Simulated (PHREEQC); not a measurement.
Part of a PHREEQC output (ion-association model, phreeqc.dat) (species under 1e-09 mol/kgw left out):

```
Initial solution 1.

-----------------------------Solution composition------------------------------

	Elements           Molality       Moles

	Ca                1.920e-02   1.920e-02
	Cl                1.530e-02   1.530e-02
	K                 9.580e-03   9.580e-03
	Mg                3.330e-03   3.330e-03
	Na                1.071e-02   1.071e-02  Charge balance
	Pb                1.830e-03   1.830e-03
	S(6)              2.960e-02   2.960e-02
	Sr                9.540e-05   9.540e-05

----------------------------Description of solution----------------------------

                                       pH  =   2.600
                                       pe  =  12.300
    Specific Conductance (µS/cm,  25°C)  = 6289
                        Density (g/cm³)  =   1.00176
                               Volume (L)  =   1.00348
                        Activity of water  =   0.999
                 Ionic strength (mol/kgw)  =   8.712e-02
                       Mass of water (kg)  =   1.000e+00
                 Total alkalinity (eq/kg)  =  -5.300e-03
                       Temperature (°C)  =  25.00
                  Electrical balance (eq)  =   5.383e-13
 Percent error, 100*(Cat-|An|)/(Cat+|An|)  =   0.00
                               Iterations  =   9
                                  Total H  = 1.110177e+02
                                  Total O  = 5.562462e+01

----------------------------Distribution of species----------------------------

                                               Log       Log       Log    mole V
   Species          Molality    Activity  Molality  Activity     Gamma  cm³/mol

   H+              3.023e-03   2.512e-03    -2.520    -2.600    -0.080      0.00
   H2O             5.551e+01   9.986e-01     1.744    -0.001     0.000     18.07
Ca            1.920e-02
   Ca+2            1.279e-02   5.198e-03    -1.893    -2.284    -0.391    -17.47
   CaSO4           6.273e-03   6.400e-03    -2.203    -2.194     0.009      7.50
   CaHSO4+         1.339e-04   1.057e-04    -3.873    -3.976    -0.103     (0)
Cl            1.530e-02
   Cl-             1.515e-02   1.176e-02    -1.820    -1.930    -0.110     18.32
   PbCl+           1.475e-04   1.164e-04    -3.831    -3.934    -0.103      8.10
   PbCl2           2.126e-06   2.169e-06    -5.672    -5.664     0.009     34.97
   PbCl3-          2.569e-08   2.027e-08    -7.590    -7.693    -0.103     66.20
K             9.580e-03
   K+              9.147e-03   7.083e-03    -2.039    -2.150    -0.111      9.22
   KSO4-           4.327e-04   3.446e-04    -3.364    -3.463    -0.099     34.35
Mg            3.330e-03
   Mg+2            1.993e-03   8.400e-04    -2.700    -3.076    -0.375    -21.17
   MgSO4           1.337e-03   1.364e-03    -2.874    -2.865     0.009      5.84
Na            1.071e-02
   Na+             1.035e-02   8.209e-03    -1.985    -2.086    -0.101     -1.12
   NaSO4-          3.577e-04   2.849e-04    -3.447    -3.545    -0.099     16.11
Pb            1.830e-03
   PbSO4           9.485e-04   9.677e-04    -3.023    -3.014     0.009     (0)
   Pb+2            6.412e-04   2.485e-04    -3.193    -3.605    -0.412    -14.88
   PbCl+           1.475e-04   1.164e-04    -3.831    -3.934    -0.103      8.10
   Pb(SO4)2-2      9.073e-05   3.517e-05    -4.042    -4.454    -0.412     (0)
   PbCl2           2.126e-06   2.169e-06    -5.672    -5.664     0.009     34.97
   PbCl3-          2.569e-08   2.027e-08    -7.590    -7.693    -0.103     66.20
   PbOH+           2.441e-09   1.926e-09    -8.612    -8.715    -0.103     (0)
S(6)          2.960e-02
   SO4-2           1.776e-02   6.925e-03    -1.751    -2.160    -0.409     15.51
   CaSO4           6.273e-03   6.400e-03    -2.203    -2.194     0.009      7.50
   HSO4-           2.143e-03   1.691e-03    -2.669    -2.772    -0.103     40.52
   MgSO4           1.337e-03   1.364e-03    -2.874    -2.865     0.009      5.84
   PbSO4           9.485e-04   9.677e-04    -3.023    -3.014     0.009     (0)
   KSO4-           4.327e-04   3.446e-04    -3.364    -3.463    -0.099     34.35
   NaSO4-          3.577e-04   2.849e-04    -3.447    -3.545    -0.099     16.11
   CaHSO4+         1.339e-04   1.057e-04    -3.873    -3.976    -0.103     (0)
   Pb(SO4)2-2      9.073e-05   3.517e-05    -4.042    -4.454    -0.412     (0)
   SrSO4           3.350e-05   3.418e-05    -4.475    -4.466     0.009     24.24
Sr            9.540e-05
   Sr+2            6.190e-05   2.532e-05    -4.208    -4.597    -0.388    -17.16
   SrSO4           3.350e-05   3.418e-05    -4.475    -4.466     0.009     24.24

------------------------------Saturation indices-------------------------------

  Phase               SI** log IAP   log K(298 K,   1 atm)

  Anglesite         2.03     -5.76   -7.79  PbSO4
  Celestite        -0.10     -6.76   -6.66  SrSO4
  Gypsum            0.14     -4.45   -4.58  CaSO4:2H2O
  H2(g)           -29.85    -32.95   -3.10  H2
  H2O(g)           -1.50     -0.00    1.50  H2O
  Halite           -5.59     -4.02    1.57  NaCl
  O2(g)           -23.59    -26.48   -2.89  O2
  Pb(OH)2          -6.56      1.59    8.15  Pb(OH)2
  Sylvite          -4.98     -4.08    0.90  KCl

**For a gas, SI = log10(fugacity). Fugacity = pressure * phi / 1 atm.
  For ideal gases, phi = 1.
```

Task: What share of the Mg does its main species hold, and what mean charge does dissolved Mg carry?

Result: Mg+2 holds 60 % of the Mg; over all its species the charge per Mg is 1.20.

No solid was allowed to form. Saturation is exceeded, for instance for Anglesite, Gypsum; the values hold only as long as no solid forms. Species that the database lacks are ignored. Rows of some solids may be left out of the saturation table.
